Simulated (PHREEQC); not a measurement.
PHREEQC input (ion-association model, phreeqc.dat):

```
SOLUTION 1
  temp 20
  units mol/kgw
  pH 7 charge
  S(6) 0.3
  Na 0.3
  P 0.25
  K 0.79
  Cl 0.29
END
```

Output:

```
Initial solution 1.

-----------------------------Solution composition------------------------------

	Elements           Molality       Moles

	Cl                2.900e-01   2.900e-01
	K                 7.900e-01   7.900e-01
	Na                3.000e-01   3.000e-01
	P                 2.500e-01   2.500e-01
	S(6)              3.000e-01   3.000e-01

----------------------------Description of solution----------------------------

                                       pH  =   2.570      Charge balance
                                       pe  =   4.000
    Specific Conductance (µS/cm,  20°C)  = 62775
                        Density (g/cm³)  =   1.06857
                               Volume (L)  =   1.03052
                        Activity of water  =   0.969
                 Ionic strength (mol/kgw)  =   1.122e+00
                       Mass of water (kg)  =   1.000e+00
                 Total alkalinity (eq/kg)  =  -5.000e-02
                       Temperature (°C)  =  20.00
                  Electrical balance (eq)  =  -9.835e-13
 Percent error, 100*(Cat-|An|)/(Cat+|An|)  =  -0.00
                               Iterations  =  12
                                  Total H  = 1.115624e+02
                                  Total O  = 5.770622e+01

----------------------------Distribution of species----------------------------

                                               Log       Log       Log    mole V
   Species          Molality    Activity  Molality  Activity     Gamma  cm³/mol

   H+              3.631e-03   2.692e-03    -2.440    -2.570    -0.130      0.00
   OH-             4.302e-12   2.465e-12   -11.366   -11.608    -0.242     -2.18
   H2O             5.551e+01   9.694e-01     1.744    -0.014     0.000     18.05
Cl            2.900e-01
   Cl-             2.900e-01   1.756e-01    -0.538    -0.756    -0.218     18.81
H(0)          8.337e-17
   H2              4.169e-17   5.398e-17   -16.380   -16.268     0.112     28.61
K             7.900e-01
   K+              6.927e-01   4.126e-01    -0.159    -0.385    -0.225      9.75
   KSO4-           9.730e-02   6.335e-02    -1.012    -1.198    -0.186     34.89
   KHPO4-          3.795e-06   2.471e-06    -5.421    -5.607    -0.186     40.60
Na            3.000e-01
   Na+             2.650e-01   1.966e-01    -0.577    -0.706    -0.130     -0.47
   NaSO4-          3.499e-02   2.278e-02    -1.456    -1.642    -0.186     23.55
   NaHPO4-         1.808e-06   1.177e-06    -5.743    -5.929    -0.186    107.62
   NaOH            3.742e-23   4.846e-23   -22.427   -22.315     0.112     (0)
O(0)          0.000e+00
   O2              0.000e+00   0.000e+00   -61.625   -61.513     0.112     29.98
P             2.500e-01
   H2PO4-          2.105e-01   1.370e-01    -0.677    -0.863    -0.186     35.43
   H3PO4           3.948e-02   5.113e-02    -1.404    -1.291     0.112     47.12
   HPO4-2          1.865e-05   3.072e-06    -4.729    -5.513    -0.783     10.56
   KHPO4-          3.795e-06   2.471e-06    -5.421    -5.607    -0.186     40.60
   NaHPO4-         1.808e-06   1.177e-06    -5.743    -5.929    -0.186    107.62
   PO4-3           4.851e-14   4.646e-16   -13.314   -15.333    -2.019    -15.50
S(6)          3.000e-01
   SO4-2           1.608e-01   2.388e-02    -0.794    -1.622    -0.828     17.50
   KSO4-           9.730e-02   6.335e-02    -1.012    -1.198    -0.186     34.89
   NaSO4-          3.499e-02   2.278e-02    -1.456    -1.642    -0.186     23.55
   HSO4-           6.909e-03   5.617e-03    -2.161    -2.250    -0.090     40.76

------------------------------Saturation indices-------------------------------

  Phase               SI** log IAP   log K(293 K,   1 atm)

  H2(g)           -13.18    -16.27   -3.09  H2
  H2O(g)           -1.65     -0.01    1.63  H2O
  Halite           -3.03     -1.46    1.57  NaCl
  O2(g)           -58.66    -61.51   -2.85  O2
  Sylvite          -2.01     -1.14    0.87  KCl

**For a gas, SI = log10(fugacity). Fugacity = pressure * phi / 1 atm.
  For ideal gases, phi = 1.
```

This is a speciation only: nothing precipitates in the calculation. Ionic strength above about 0.7 mol/kgw puts this run outside the model's range. Rows of some solids may be left out of the saturation table. The pe isn't typed and stays at its default of 4, so the indices of metals, sulfur and redox gases mean little.
